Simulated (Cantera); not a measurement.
## Thermodynamics of silicon oxide and oxynitride deposition, feed Si₂H₆ + N₂O + N₂

Feed: 1 mol Si₂H₆, a varied amount of N₂O, 1.6 mol N₂, held at 1.33 mbar.

Method: chemical equilibrium by Gibbs-energy minimisation in Cantera with the NASA 1993 tables (ideal gas, pure condensed phases). Candidate condensed phases: H₂O, Si, SiO₂, Si₂N₂O, Si₃N₄; 35 gas species. The feed counts by its element totals alone. Mutual solubility and eutectic melting of coexisting phases are not modelled. The tables hold silica as quartz up to 1696 K and as liquid above; real silica turns to tridymite and cristobalite and melts near 1996 K. Rates play no part.

Stable condensed phases:

```
T in K \ n(N₂O) in mol
         1.1 1.3 1.6   2 2.5 3.1 3.8 4.7 5.8 7.2 8.9  11  14
   1823    A   A   A   B   C   C   C   C   C   C   C   C   C
   1723    A   A   A   B   C   C   C   C   C   C   C   C   C
   1623    D   D   D   B   C   C   C   C   C   C   C   C   C
   1523    E   E   E   E   E   E   C   C   C   C   C   C   C
   1423    E   E   E   E   E   E   E   C   C   C   C   C   C
   1323    E   E   E   E   E   E   E   C   C   C   C   C   C
   1223    E   E   E   E   E   E   E   C   C   C   C   C   C
   1123    E   E   E   E   E   E   E   C   C   C   C   C   C
   1023    E   E   E   E   E   E   E   C   C   C   C   C   C
    923    E   E   E   E   E   E   E   C   C   C   C   C   C
    823    E   E   E   E   E   E   E   C   C   C   C   C   C
```

A: Si; B: gas only; C: SiO₂; D: Si₂N₂O; E: SiO₂ + Si₂N₂O.
